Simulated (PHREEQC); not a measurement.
PHREEQC input (ion-association model, phreeqc.dat):

```
SOLUTION 1
  temp 25
  units mol/kgw
  pH 7 charge
  F 0.02186
  N(-3) 0.00043
  S(6) 0.024
END
```

Output:

```
Initial solution 1.

-----------------------------Solution composition------------------------------

	Elements           Molality       Moles

	F                 2.186e-02   2.186e-02
	N(-3)             4.300e-04   4.300e-04
	S(6)              2.400e-02   2.400e-02

----------------------------Description of solution----------------------------

                                       pH  =   1.542      Charge balance
                                       pe  =   4.000
    Specific Conductance (µS/cm,  25°C)  = 12084
                        Density (g/cm³)  =   0.99883
                               Volume (L)  =   1.00398
                        Activity of water  =   0.999
                 Ionic strength (mol/kgw)  =   4.295e-02
                       Mass of water (kg)  =   1.000e+00
                 Total alkalinity (eq/kg)  =  -6.943e-02
                       Temperature (°C)  =  25.00
                  Electrical balance (eq)  =  -9.320e-13
 Percent error, 100*(Cat-|An|)/(Cat+|An|)  =  -0.00
                               Iterations  =   8
                                  Total H  = 1.110836e+02
                                  Total O  = 5.560222e+01

----------------------------Distribution of species----------------------------

                                               Log       Log       Log    mole V
   Species          Molality    Activity  Molality  Activity     Gamma  cm³/mol

   H+              3.339e-02   2.872e-02    -1.476    -1.542    -0.066      0.00
   OH-             4.284e-13   3.520e-13   -12.368   -12.453    -0.085     -3.90
   H2O             5.551e+01   9.986e-01     1.744    -0.001     0.000     18.07
F             2.186e-02
   HF              2.116e-02   2.137e-02    -1.675    -1.670     0.004     12.50
   F-              6.039e-04   4.962e-04    -3.219    -3.304    -0.085     -1.15
   HF2-            4.902e-05   4.068e-05    -4.310    -4.391    -0.081     22.23
H(0)          1.156e-14
   H2              5.781e-15   5.838e-15   -14.238   -14.234     0.004     28.61
N(-3)         4.300e-04
   NH4+            4.074e-04   3.309e-04    -3.390    -3.480    -0.090     18.10
   NH4SO4-         2.264e-05   1.879e-05    -4.645    -4.726    -0.081     37.88
   NH3             6.501e-12   6.566e-12   -11.187   -11.183     0.004     24.42
O(0)          0.000e+00
   O2              0.000e+00   0.000e+00   -63.918   -63.914     0.004     30.40
S(6)          2.400e-02
   HSO4-           1.483e-02   1.231e-02    -1.829    -1.910    -0.081     40.44
   SO4-2           9.149e-03   4.408e-03    -2.039    -2.356    -0.317     15.17
   NH4SO4-         2.264e-05   1.879e-05    -4.645    -4.726    -0.081     37.88

------------------------------Saturation indices-------------------------------

  Phase               SI** log IAP   log K(298 K,   1 atm)

  H2(g)           -11.13    -14.23   -3.10  H2
  H2O(g)           -1.50     -0.00    1.50  H2O
  NH3(g)          -12.98    -11.18    1.80  NH3
  O2(g)           -61.02    -63.91   -2.89  O2

**For a gas, SI = log10(fugacity). Fugacity = pressure * phi / 1 atm.
  For ideal gases, phi = 1.
```

No solid was allowed to form. Complexes and solids missing from the database can't appear. Rows of some solids may be left out of the saturation table. The pe isn't typed and stays at its default of 4, so the indices of metals, sulfur and redox gases mean little.
